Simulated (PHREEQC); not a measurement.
Part of a PHREEQC output (ion-association model, wateq4f.dat) (species under 1e-09 mol/kgw left out):

```
Initial solution 1.

-----------------------------Solution composition------------------------------

	Elements           Molality       Moles

	K                 2.900e-02   2.900e-02
	Na                2.611e-01   2.611e-01
	P                 1.100e-03   1.100e-03
	S(6)              1.590e-01   1.590e-01

----------------------------Description of solution----------------------------

                                       pH  =   2.220      Charge balance
                                       pe  =   4.000
                        Activity of water  =   0.993
                 Ionic strength (mol/kgw)  =   3.706e-01
                       Mass of water (kg)  =   1.000e+00
                 Total alkalinity (eq/kg)  =  -2.900e-02
                       Temperature (°C)  =  25.00
                  Electrical balance (eq)  =   2.273e-14
 Percent error, 100*(Cat-|An|)/(Cat+|An|)  =   0.00
                               Iterations  =  10
                                  Total H  = 1.110436e+02
                                  Total O  = 5.614662e+01

----------------------------Distribution of species----------------------------

                                               Log       Log       Log    mole V
   Species          Molality    Activity  Molality  Activity     Gamma  cm³/mol

   H+              7.779e-03   6.026e-03    -2.109    -2.220    -0.111      0.00
   H2O             5.551e+01   9.928e-01     1.744    -0.003     0.000     18.07
K             2.900e-02
   K+              2.498e-02   1.662e-02    -1.602    -1.779    -0.177     (0)
   KSO4-           4.016e-03   2.848e-03    -2.396    -2.545    -0.149     (0)
Na            2.611e-01
   Na+             2.324e-01   1.665e-01    -0.634    -0.778    -0.145     (0)
   NaSO4-          2.871e-02   2.036e-02    -1.542    -1.691    -0.149     (0)
   NaHPO4-         2.333e-09   1.654e-09    -8.632    -8.781    -0.149     (0)
P             1.100e-03
   H2PO4-          6.972e-04   4.944e-04    -3.157    -3.306    -0.149     (0)
   H3PO4           4.028e-04   4.386e-04    -3.395    -3.358     0.037     (0)
   HPO4-2          2.129e-08   5.094e-09    -7.672    -8.293    -0.621     (0)
   NaHPO4-         2.333e-09   1.654e-09    -8.632    -8.781    -0.149     (0)
S(6)          1.590e-01
   SO4-2           1.055e-01   2.439e-02    -0.977    -1.613    -0.636     (0)
   NaSO4-          2.871e-02   2.036e-02    -1.542    -1.691    -0.149     (0)
   HSO4-           2.082e-02   1.429e-02    -1.682    -1.845    -0.163     (0)
   KSO4-           4.016e-03   2.848e-03    -2.396    -2.545    -0.149     (0)

------------------------------Saturation indices-------------------------------

  Phase               SI** log IAP   log K(298 K,   1 atm)

  H2(g)           -12.44    -15.59   -3.15  H2
  H2O(g)           -1.51     -0.00    1.51  H2O
  Mirabilite       -2.09     -3.20   -1.11  Na2SO4:10H2O
  O2(g)           -58.31    -61.21   -2.89  O2
  Thenardite       -2.99     -3.17   -0.18  Na2SO4

**For a gas, SI = log10(fugacity). Fugacity = pressure * phi / 1 atm.
  For ideal gases, phi = 1.
```

### Question
What share of the P does its main species hold, and what mean charge does dissolved P carry?

### Answer
H2PO4- holds 63 % of the P; over all its species the charge per P is -0.63.

This is a speciation only: nothing precipitates in the calculation. Complexes and solids missing from the database can't appear. H3PO4, which wateq4f.dat lacks, is added to it with the constant of phreeqc.dat. Rows of some solids may be left out of the saturation table. The pe isn't typed and stays at its default of 4, so the indices of metals, sulfur and redox gases mean little.
